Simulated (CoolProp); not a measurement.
A simple Rankine cycle with R1234ze(E): condensing at 319.15 K, boiler at 2.81 MPa, turbine inlet 374.4 K, turbine efficiency 0.65, pump efficiency 0.8, no recuperator. Each further row changes one setting.

Values from CoolProp's reference Helmholtz-energy equation of state, Thol 2016.

```json
[
 {"case": "as stated", "thermal efficiency (%)": "6.5", "net work (kJ/kg)": "11.1", "heat in (kJ/kg)": "172", "turbine exit temperature (K)": "330.0", "volume ratio over the turbine": "?"},
 {"case": "turbine inlet 394.4 K", "thermal efficiency (%)": "6.7", "net work (kJ/kg)": "13.7", "heat in (kJ/kg)": "203", "turbine exit temperature (K)": "357.0", "volume ratio over the turbine": "3.54"},
 {"case": "condensing temperature 311.15 K", "thermal efficiency (%)": "7.5", "net work (kJ/kg)": "13.7", "heat in (kJ/kg)": "184", "turbine exit temperature (K)": "324.3", "volume ratio over the turbine": "4.92"},
 {"case": "boiler pressure 1.97 MPa", "thermal efficiency (%)": "5.0", "net work (kJ/kg)": "9.59", "heat in (kJ/kg)": "?", "turbine exit temperature (K)": "350.1", "volume ratio over the turbine": "2.36"},
 {"case": "turbine efficiency 0.55", "thermal efficiency (%)": "5.3", "net work (kJ/kg)": "?", "heat in (kJ/kg)": "172", "turbine exit temperature (K)": "332.0", "volume ratio over the turbine": "3.95"}
]
```

Task: What belongs in the gaps?

Result: 
- as stated, volume ratio over the turbine: 3.91
- boiler pressure 1.97 MPa, heat in (kJ/kg): 192
- turbine efficiency 0.55, net work (kJ/kg): 9.09
